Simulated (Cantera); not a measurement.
A perfectly stirred reactor is fed with 5.13 % C₂H₄, 20.0 % O₂, 74.9 % N₂, at 3.65 atm; it is adiabatic with a 400 K inlet, and is followed from long to short residence time, starting on the burning branch (τ in s: 0.073, 0.037, 0.019, 0.0098, 0.005, 0.0026, 0.0013, 0.00067, 0.00034, 0.00018, 9e-05, 4.6e-05).

Computed with Cantera and GRI-Mech 3.0 (53 species, 325 reactions). GRI-Mech 3.0 was tuned for natural gas; its chemistry of ethylene as a main component is partial and can be far from experiment.

Q: Predict: blow-out, bracketed by the residence times tried; x(C₂H₄) at τ = 73.0 ms; x(O₂) at τ = 73.0 ms; x(NO) at τ = 73.0 ms; x(N₂O) at τ = 73.0 ms; x(HCN) at τ = 73.0 ms; x(C₂H₄) at τ = 1.30 ms; x(O₂) at τ = 1.30 ms; x(NO) at τ = 1.30 ms; x(N₂O) at τ = 1.30 ms; x(HCN) at τ = 1.30 ms.

A: 
```
Item                                                                               Value
------------------------------------------------  --------------------------------------
blow-out, bracketed by the residence times tried  burning at 46.0 µs, the shortest tried
x(C₂H₄) at τ = 73.0 ms                                                           9.30e-7
x(O₂) at τ = 73.0 ms                                                              0.0454
x(NO) at τ = 73.0 ms                                                             0.00175
x(N₂O) at τ = 73.0 ms                                                            6.61e-7
x(HCN) at τ = 73.0 ms                                                            7.24e-8
x(C₂H₄) at τ = 1.30 ms                                                           2.29e-5
x(O₂) at τ = 1.30 ms                                                              0.0484
x(NO) at τ = 1.30 ms                                                            0.000190
x(N₂O) at τ = 1.30 ms                                                            1.09e-6
x(HCN) at τ = 1.30 ms                                                            1.67e-7
```
